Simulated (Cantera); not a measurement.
Source: NASA polynomial tables (part measured, part estimated), evaluated in Cantera. Values are per mole of reaction as written; species without (g) are pure solids or liquids, kept so even where they would boil at 1 bar.

2 NH₃(g) + 2 BF₃(g) → 3 H₂(g) + 2 B + 2 NF₃(g)

| T (K) | ΔH° (kJ) | ΔS° (J/K) | ΔG° (kJ) | log10 K | condensed phases |
|---|---|---|---|---|---|
| 1350 | 2144.0 | 98.5 | 2011.0 | -77.81 | B(s) |
| 1550 | (withheld) | (withheld) | (withheld) | (withheld) | B(s) |
| 1750 | (withheld) | (withheld) | (withheld) | (withheld) | B(s) |
| 1950 | 2161.1 | 109.0 | 1948.5 | -52.19 | B(s) |
| 2150 | (withheld) | (withheld) | (withheld) | (withheld) | B(s) |
| 2350 | 2172.0 | 114.1 | 1903.9 | -42.32 | B(s) |
| 2550 | 2278.4 | 159.3 | 1872.3 | -38.35 | B(l) |

Task: Some entries are withheld; supply them.

Result: 
- 1550, ΔH° (kJ): 2150.0
- 1550, ΔS° (J/K): 102.6
- 1550, ΔG° (kJ): 1990.9
- 1550, log10 K: -67.09
- 1750, ΔH° (kJ): 2155.6
- 1750, ΔS° (J/K): 106.1
- 1750, ΔG° (kJ): 1970.0
- 1750, log10 K: -58.80
- 2150, ΔH° (kJ): 2166.5
- 2150, ΔS° (J/K): 111.7
- 2150, ΔG° (kJ): 1926.5
- 2150, log10 K: -46.80
